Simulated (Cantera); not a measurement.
Source: NASA polynomial tables (part measured, part estimated), evaluated in Cantera. Values are per mole of reaction as written; species without (g) are pure solids or liquids, kept so even where they would boil at 1 bar.

6 NO2(g) + 3 Al2O(g) = 6 AlN + 5 O3(g), with ΔH° = -968.5 kJ and ΔS° = -882.1 J/K at 300 K.

How far is the shortcut ΔG° ≈ ΔH°(300 K) − T·ΔS°(300 K) from the full temperature-dependent value at 900, 1000, 1100, 1200, 1300, 1400, 1500, 1600, 1700 K?


```csv
T (K),shortcut (kJ),full (kJ),difference (kJ),difference in log10 K
900,-174.6,-188.9,14.2,-0.83
1000,-86.4,-106.1,19.7,-1.03
1100,1.8,-24.0,25.8,-1.22
1200,90.0,57.5,32.5,-1.42
1300,178.2,138.4,39.8,-1.60
1400,266.4,218.8,47.7,-1.78
1500,354.6,298.7,56.0,-1.95
1600,442.9,378.0,64.8,-2.12
1700,531.1,456.9,74.2,-2.28
```
The shortcut ignores the heat-capacity change of the reaction.
